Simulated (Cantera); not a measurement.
# Thermodynamics of aluminium nitride and oxide growth, feed Al + H2O + N2

Feed: 1 mol Al, 1.2 mol H2O, 2.3 mol N2.

Method: chemical equilibrium by Gibbs-energy minimisation in Cantera with the NASA 1993 tables (ideal gas, pure condensed phases). Candidate condensed phases: Al, AlN, Al2O3, H2O; 35 gas species. Mutual solubility and eutectic melting of coexisting phases are not modelled. Condensed phases not in the tables: aluminium oxynitride. Gases not in the tables: Al(OH)3. Kinetics and transport are ignored.

Stable condensed phases:

```
T in K \ P in Pa
             10     28     77    220    600   1700   4600  13000  36000 100000
   2123       A      A      A      A      A      A      A      B      B      B
   2023       A      A      A      A      A      B      B      B      B      B
   1923       A      A      A      A      B      B      B      B      B      B
   1823       A      A      B      B      B      B      B      B      B      B
   1723       A      B      B      B      B      B      B      B      B      B
   1623       B      B      B      B      B      B      B      B      B      B
   1523       B      B      B      B      B      B      B      B      B      B
   1423       B      B      B      B      B      B      B      B      B      B
   1323       B      B      B      B      B      B      B      B      B      B
   1223       B      B      B      B      B      B      B      B      B      B
   1123       B      B      B      B      B      B      B      B      B      B
   1023       B      B      B      B      B      B      B      B      B      B
    923       B      B      B      B      B      B      B      B      B      B
```

A: Al2O3; B: AlN + Al2O3.
